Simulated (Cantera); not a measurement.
Charge: 1 mol SiH2Cl2, 0.084 mol C3H8, 3.8 mol H2.

Method: chemical equilibrium by Gibbs-energy minimisation in Cantera with the NASA 1993 tables (ideal gas, pure condensed phases). Candidate condensed phases: C, C6H6, C7H8, C8H18, Si, SiC; 109 gas species. Mutual solubility and eutectic melting of coexisting phases are not modelled. The tables' values for SiCl3 are old estimates. Equilibrium is a limit: real reactors are often held back by kinetics, nucleation or transport.

### Question
What condenses at these points (T in °C, P in Pa): (1900, 560); (1750, 1300); (1700, 240); (1750, 18000); (1550, 3200)?

### Answer
```csv
T (°C),P in Pa,condensed phases,Si condensed (%)
1900,560,SiC,23.7
1750,1300,Si + SiC,46.0
1700,240,Si + SiC,38.7
1750,18000,Si + SiC,49.4
1550,3200,Si + SiC,45.8
```
